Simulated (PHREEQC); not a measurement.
PHREEQC input (ion-association model, phreeqc.dat):

```
SOLUTION 1
  temp 40
  units mmol/kgw
  pH 7 charge
  Cl 10
  K 10
END
USE solution 1
INCREMENTAL_REACTIONS true
KINETICS 1
  Quartz
    -formula SiO2
    -m0 1.6
    -parms 1.5 1
  -steps 5.625e+06 5.625e+06 5.63e+06 5.62e+06 5.62e+06 5.63e+06 5.63e+06 5.62e+06 5.62e+06 5.63e+06 5.63e+06 5.62e+06 5.62e+06 5.63e+06 5.63e+06 5.62e+06
  -cvode true
EQUILIBRIUM_PHASES 1
  CO2(g) -2.5 10
  O2(g) -0.68 10
SELECTED_OUTPUT 1
  -reset false
  -pH true
  -pe true
  -ionic_strength true
  -water true
  -kinetic_reactants Quartz
  -totals C Cl K Si C(-4) C(4)
  -molalities H+ K+ H4SiO4 Cl- CO3-2 OH- O2 HCO3- CO2 (CO2)2
    H3SiO4- H2SiO4-2
  -saturation_indices Quartz SiO2(a) Sylvite
PRINT
  -reset false
END
```

Selected output (columns that matter, 14 of 16 rows; time (s) added in front):

```
time (s)	pH	C	Si	m_H+	m_H4SiO4	m_OH-	m_HCO3-	si_Quartz	si_SiO2(a)	dk_Quartz
5.625e+06	5.2091	8.1583e-05	1.5531e-06	6.7813e-06	1.553e-06	5.2782e-09	6.7757e-06	-2.0374	-3.2132	-1.5531e-06
1.125e+07	5.2091	8.1583e-05	3.092e-06	6.7813e-06	3.0918e-06	5.2782e-09	6.7757e-06	-1.7384	-2.9141	-1.5389e-06
1.688e+07	5.2091	8.1583e-05	4.618e-06	6.7813e-06	4.6179e-06	5.2782e-09	6.7757e-06	-1.5642	-2.7399	-1.5261e-06
2.25e+07	5.2091	8.1583e-05	6.1274e-06	6.7814e-06	6.1272e-06	5.2781e-09	6.7756e-06	-1.4413	-2.6171	-1.5094e-06
3.375e+07	5.2091	8.1583e-05	9.1074e-06	6.7814e-06	9.107e-06	5.2781e-09	6.7756e-06	-1.2692	-2.445	-1.4844e-06
3.938e+07	5.2091	8.1583e-05	1.0578e-05	6.7815e-06	1.0578e-05	5.2781e-09	6.7756e-06	-1.2042	-2.38	-1.4708e-06
4.5e+07	5.2091	8.1583e-05	1.2033e-05	6.7815e-06	1.2032e-05	5.278e-09	6.7755e-06	-1.1482	-2.324	-1.4547e-06
5.062e+07	5.2091	8.1583e-05	1.3474e-05	6.7815e-06	1.3474e-05	5.278e-09	6.7755e-06	-1.0991	-2.2749	-1.4414e-06
5.625e+07	5.2091	8.1583e-05	1.4905e-05	6.7816e-06	1.4904e-05	5.278e-09	6.7755e-06	-1.0553	-2.231	-1.4307e-06
6.188e+07	5.2091	8.1583e-05	1.6323e-05	6.7816e-06	1.6322e-05	5.278e-09	6.7754e-06	-1.0158	-2.1916	-1.4175e-06
7.312e+07	5.2091	8.1583e-05	1.9114e-05	6.7816e-06	1.9113e-05	5.2779e-09	6.7754e-06	-0.9473	-2.123	-1.3892e-06
7.875e+07	5.2091	8.1583e-05	2.0493e-05	6.7817e-06	2.0492e-05	5.2779e-09	6.7753e-06	-0.917	-2.0928	-1.3789e-06
8.438e+07	5.2091	8.1583e-05	2.1859e-05	6.7817e-06	2.1858e-05	5.2779e-09	6.7753e-06	-0.889	-2.0647	-1.3662e-06
9e+07	5.2091	8.1582e-05	2.321e-05	6.7817e-06	2.3209e-05	5.2779e-09	6.7753e-06	-0.8629	-2.0387	-1.3512e-06
```

At this temperature some constants are extrapolated from 25 °C, and those without enthalpy data are left unchanged.
